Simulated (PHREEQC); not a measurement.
PHREEQC input (Pitzer model, pitzer.dat):

```
SOLUTION 1
  temp 25
  units mol/kgw
  pH 7 charge
  Cl 3.32
  Mg 0.41
  K 2.5
END
```

Output:

```
Initial solution 1.

-----------------------------Solution composition------------------------------

	Elements           Molality       Moles

	Cl                3.320e+00   3.320e+00
	K                 2.500e+00   2.500e+00
	Mg                4.100e-01   4.100e-01

----------------------------Description of solution----------------------------

                                       pH  =   6.126      Charge balance
                                       pe  =   4.000
    Specific Conductance (µS/cm,  25°C)  = 191063
                        Density (g/cm³)  =   1.12579
                               Volume (L)  =   1.08849
                        Activity of water  =   0.894
                 Ionic strength (mol/kgw)  =   3.730e+00
                       Mass of water (kg)  =   1.000e+00
                 Total alkalinity (eq/kg)  =   9.654e-16
                       Temperature (°C)  =  25.00
                  Electrical balance (eq)  =  -3.287e-14
 Percent error, 100*(Cat-|An|)/(Cat+|An|)  =  -0.00
                               Iterations  =   9
                         Gamma iterations  =   4
                      Osmotic coefficient  =   0.99892
                         Density of water  =   0.99704
                                  Total H  = 1.110124e+02
                                  Total O  = 5.550622e+01

----------------------------Distribution of species----------------------------

                                                    MacInnes  MacInnes
                                MacInnes       Log       Log       Log    mole V
   Species          Molality    Activity  Molality  Activity     Gamma  cm³/mol

   H+              4.551e-07   7.487e-07    -6.342    -6.126     0.216      0.00
   OH-             2.852e-08   1.208e-08    -7.545    -7.918    -0.373      1.75
   H2O             5.551e+01   8.939e-01     1.744    -0.049     0.000     18.07
Cl            3.320e+00
   Cl-             3.320e+00   1.908e+00     0.521     0.281    -0.240     19.70
K             2.500e+00
   K+              2.500e+00   1.560e+00     0.398     0.193    -0.205     11.12
Mg            4.100e-01
   Mg+2            4.100e-01   1.835e-01    -0.387    -0.736    -0.349    -18.78
   MgOH+           4.265e-07   3.401e-07    -6.370    -6.468    -0.098     (0)

------------------------------Saturation indices-------------------------------

  Phase               SI** log IAP   log K(298 K,   1 atm)

  Bischofite       -5.06     -0.47    4.59  MgCl2:6H2O
  Brucite          -5.69    -16.57  -10.88  Mg(OH)2
  Carnallite       -4.42      0.01    4.42  KMgCl3:6H2O
  H2O(g)           -1.55     -0.05    1.50  H2O
  MgCl2_2H2O      -14.83     -0.27   14.56  MgCl2:2H2O
  MgCl2_4H2O       -7.35     -0.37    6.98  MgCl2:4H2O
  Sylvite          -0.43      0.47    0.90  KCl

**For a gas, SI = log10(fugacity). Fugacity = pressure * phi / 1 atm.
  For ideal gases, phi = 1.
```

Precipitation was switched off in this run. Complexes and solids missing from the database can't appear. Rows of some solids may be left out of the saturation table. The pe isn't typed and stays at its default of 4, so the indices of metals, sulfur and redox gases mean little.
